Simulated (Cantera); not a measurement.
An isothermal, constant-pressure homogeneous reactor starts with C2H6 : O2 : N2 = 0.01 : 0.035 : 1 (molar parts), at 1275 K and 3.85 atm.

Cantera simulation using GRI-Mech 3.0 (53 species, 325 reactions); the numbers are that mechanism's predictions, not measurements. The temperature is held fixed by assumption; the heat of reaction is taken as removed at once.

x: mole fraction; the columns are a selection and need not sum to one.

```json
[
 {"t (s)": "7.00e-6", "x C2H6": "0.00957", "x O2": "0.0335", "x H2O": "1.29e-8", "x C2H4": "5.17e-8", "x NO2": "<1e-12", "x CO": "4.97e-12"},
 {"t (s)": "2.74e-5", "x C2H6": "0.00956", "x O2": "0.0335", "x H2O": "4.20e-7", "x C2H4": "1.75e-6", "x NO2": "<1e-12", "x CO": "5.78e-10"},
 {"t (s)": "0.000107", "x C2H6": "0.00949", "x O2": "0.0335", "x H2O": "2.23e-5", "x C2H4": "6.51e-5", "x NO2": "<1e-12", "x CO": "1.51e-7"},
 {"t (s)": "0.000419", "x C2H6": "0.00618", "x O2": "0.0319", "x H2O": "0.00202", "x C2H4": "0.00286", "x NO2": "3.65e-12", "x CO": "0.000267"},
 {"t (s)": "0.00164", "x C2H6": "<1e-12", "x O2": "0.00462", "x H2O": "0.0277", "x C2H4": "<1e-12", "x NO2": "6.49e-10", "x CO": "0.00877"},
 {"t (s)": "0.00642", "x C2H6": "<1e-12", "x O2": "0.000477", "x H2O": "0.0283", "x C2H4": "<1e-12", "x NO2": "6.13e-10", "x CO": "0.000709"},
 {"t (s)": "0.0251", "x C2H6": "<1e-12", "x O2": "0.000133", "x H2O": "0.0284", "x C2H4": "<1e-12", "x NO2": "7.27e-10", "x CO": "0.000161"},
 {"t (s)": "0.0982", "x C2H6": "<1e-12", "x O2": "5.64e-5", "x H2O": "0.0285", "x C2H4": "<1e-12", "x NO2": "8.43e-10", "x CO": "6.38e-5"},
 {"t (s)": "0.384", "x C2H6": "<1e-12", "x O2": "2.72e-5", "x H2O": "0.0285", "x C2H4": "<1e-12", "x NO2": "7.89e-10", "x CO": "3.02e-5"},
 {"t (s)": "1.50", "x C2H6": "<1e-12", "x O2": "[?]", "x H2O": "0.0286", "x C2H4": "<1e-12", "x NO2": "6.01e-10", "x CO": "[?]"},
 {"t (s)": "5.88", "x C2H6": "<1e-12", "x O2": "6.96e-6", "x H2O": "0.0286", "x C2H4": "<1e-12", "x NO2": "3.84e-10", "x CO": "7.93e-6"},
 {"t (s)": "23.0", "x C2H6": "<1e-12", "x O2": "[?]", "x H2O": "0.0286", "x C2H4": "<1e-12", "x NO2": "2.07e-10", "x CO": "[?]"},
 {"t (s)": "90.0", "x C2H6": "<1e-12", "x O2": "1.82e-6", "x H2O": "0.0286", "x C2H4": "<1e-12", "x NO2": "9.48e-11", "x CO": "2.35e-6"}
]
```

**Question.** Some entries are withheld; supply them.

**Answer.** 
- 1.50, x O2: 1.37e-5
- 1.50, x CO: 1.52e-5
- 23.0, x O2: 3.56e-6
- 23.0, x CO: 4.24e-6
